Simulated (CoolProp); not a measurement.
A simple Rankine cycle with acetone: condensing at 318.15 K, boiler at 0.449 MPa, turbine inlet 530.6 K, turbine efficiency 0.9, pump efficiency 0.8, no recuperator. Each further row changes one setting.

Values from CoolProp's reference Helmholtz-energy equation of state, Lemmon 2006. It is a short technical equation, of lower accuracy than the large ones.

| case | thermal efficiency (%) | net work (kJ/kg) | heat in (kJ/kg) | turbine exit temperature (K) | volume ratio over the turbine |
|---|---|---|---|---|---|
| as stated | 13.5 | 117 | 864 | 463.6 | 5.89 |
| condensing temperature 310.15 K | [?] | [?] | 882 | 453.4 | 7.83 |
| boiler pressure 0.314 MPa | 11.1 | 96.5 | [?] | 476.5 | 4.19 |
| turbine efficiency 0.8 | [?] | 104 | 864 | 470.9 | 5.99 |

Problem. Fill in the missing entries.

Solution. 
- condensing temperature 310.15 K, thermal efficiency (%): 15.2
- condensing temperature 310.15 K, net work (kJ/kg): 134
- boiler pressure 0.314 MPa, heat in (kJ/kg): 867
- turbine efficiency 0.8, thermal efficiency (%): 12.0
